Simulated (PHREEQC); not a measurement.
Part of a PHREEQC output (ion-association model, phreeqc.dat) (species under 1e-09 mol/kgw left out):

```
Initial solution 1.

-----------------------------Solution composition------------------------------

	Elements           Molality       Moles

	F                 6.440e-03   6.440e-03
	Si                1.200e-06   1.200e-06
	Tma               2.400e-04   2.400e-04

----------------------------Description of solution----------------------------

                                       pH  =   2.771      Charge balance
                                       pe  =   4.000
    Specific Conductance (µS/cm,  20°C)  = 626
                        Density (g/cm³)  =   0.99830
                               Volume (L)  =   1.00185
                        Activity of water  =   1.000
                 Ionic strength (mol/kgw)  =   2.018e-03
                       Mass of water (kg)  =   1.000e+00
                 Total alkalinity (eq/kg)  =  -6.200e-03
                       Temperature (°C)  =  20.00
                  Electrical balance (eq)  =  -5.421e-18
 Percent error, 100*(Cat-|An|)/(Cat+|An|)  =  -0.00
                               Iterations  =  18
                                  Total H  = 1.110186e+02
                                  Total O  = 5.550622e+01

----------------------------Distribution of species----------------------------

                                               Log       Log       Log    mole V
   Species          Molality    Activity  Molality  Activity     Gamma  cm³/mol

   H+              1.776e-03   1.696e-03    -2.750    -2.771    -0.020      0.00
   H2O             5.551e+01   9.999e-01     1.744    -0.000     0.000     18.05
F             6.440e-03
   HF              4.387e-03   4.389e-03    -2.358    -2.358     0.000     12.26
   F-              1.982e-03   1.886e-03    -2.703    -2.724    -0.022     -1.37
   HF2-            3.199e-05   3.045e-05    -4.495    -4.516    -0.021     21.82
   SiF6-2          1.199e-06   9.866e-07    -5.921    -6.006    -0.085     42.28
Si            1.200e-06
   SiF6-2          1.199e-06   9.866e-07    -5.921    -6.006    -0.085     42.28
   H4SiO4          1.095e-09   1.095e-09    -8.961    -8.960     0.000     52.53
Tma           2.400e-04
   Tma+            2.400e-04   2.284e-04    -3.620    -3.641    -0.021     (0)

------------------------------Saturation indices-------------------------------

  Phase               SI** log IAP   log K(293 K,   1 atm)

  Chalcedony       -5.35     -8.96   -3.61  SiO2
  H2(g)           -13.58    -16.67   -3.09  H2
  H2O(g)           -1.63     -0.00    1.63  H2O
  O2(g)           -57.83    -60.68   -2.85  O2
  Quartz           -4.91     -8.96   -4.06  SiO2
  SiO2(a)          -6.21     -8.96   -2.75  SiO2

**For a gas, SI = log10(fugacity). Fugacity = pressure * phi / 1 atm.
  For ideal gases, phi = 1.
```

What share of the F does its main species hold, and what mean charge does dissolved F carry?

HF holds 68 % of the F; over all its species the charge per F is -0.31.

This is a speciation only: nothing precipitates in the calculation. Complexes and solids missing from the database can't appear. (CH3)4N+ isn't in the database: it is added as a free cation with an ion size of 4 Å. SiF6-2 is the database's only silicon fluoride. Rows of some solids may be left out of the saturation table. The pe isn't typed and stays at its default of 4, so the indices of metals, sulfur and redox gases mean little. The printed conductance leaves out ions that have no diffusion coefficient in the database.
